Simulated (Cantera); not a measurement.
A Cantera script and what it prints.

```python
import numpy as np
import cantera as ct

gas_names = [...]  # 139 gases of nasa_gas.yaml made of C, H, N, O, Ti
cond_names = """
    C(gr) C6H6(L) C7H8(L) C8H18(L),n-octa H2O(s) H2O(L) Ti(a) Ti(b) Ti(L) TiC(s) TiC(L) TiN(s) TiN(L)
    TiO(a) TiO(b) TiO(L) TiO2(ru) TiO2(L) Ti2O3(a) Ti2O3(b) Ti2O3(L) Ti3O5(a) Ti3O5(b) Ti3O5(L) Ti4O7(s)
    Ti4O7(L)
""".split()


# ... load() reads the species with a 1 bar reference pressure and builds the phases ...
atoms = {
    'Ti': {'Ti': 1},
    'NH3': {'N': 1, 'H': 3},
    'CO': {'C': 1, 'O': 1},
}
top_T = {'C(gr)': 4500}  # K; cautious upper limits of use, not melting points


# ... equilibrate(T, P, feed) seeds the gas with the atoms and calls Mixture.equilibrate('TP', solver="vcs", rtol=1e-11, max_steps=5000) ...
results = []
feed = {'Ti': 1, 'NH3': 1.6, 'CO': 16}  # mol
T = 1823  # K
P = 1300000  # Pa
mix = equilibrate(T, P, feed)
results.append((T, P, feed, dict(zip(mix.species_names, mix.species_moles))))
print(gas.report(threshold=0.0001))
for i in range(1, mix.n_phases):
    print(f"{mix.phase(i).name:16s} {mix.phase_moles(i):12.5e} mol")
```

Result:

```
       temperature   1823 K
          pressure   1.3e+06 Pa
           density   2.0993 kg/m^3
  mean mol. weight   24.477 kg/kmol
   phase of matter   gas

                          1 kg             1 kmol
                     ---------------   ---------------
          enthalpy       -1.6609e+06       -4.0654e+07  J
   internal energy       -2.2802e+06       -5.5812e+07  J
           entropy            9361.7        2.2915e+05  J/K
    Gibbs function       -1.8727e+07       -4.5839e+08  J
 heat capacity c_p            1456.8             35658  J/K
 heat capacity c_v            1117.1             27344  J/K

                      mass frac. Y      mole frac. X     chem. pot. / RT
                     ---------------   ---------------   ---------------
               CH4        0.00011241        0.00017151            -39.81
                CO           0.93479           0.81688           -32.321
               CO2          0.001016        0.00056508            -62.07
               HCN        0.00059496        0.00053884           -25.461
                H2            0.0112           0.13598            -18.62
               H2O        0.00027075        0.00036787           -48.369
                N2          0.051954          0.045395            -27.16
     [ +132 minor]        6.2818e-05        0.00010207

C(gr)             1.66911e+00 mol
Ti(b)             0.00000e+00 mol
TiC(s)            0.00000e+00 mol
TiN(s)            0.00000e+00 mol
TiO(b)            0.00000e+00 mol
TiO2(ru)          0.00000e+00 mol
Ti2O3(b)          0.00000e+00 mol
Ti3O5(b)          3.33333e-01 mol
Ti4O7(s)          0.00000e+00 mol
```

Method: chemical equilibrium by Gibbs-energy minimisation in Cantera with the NASA 1993 tables (ideal gas, pure condensed phases).
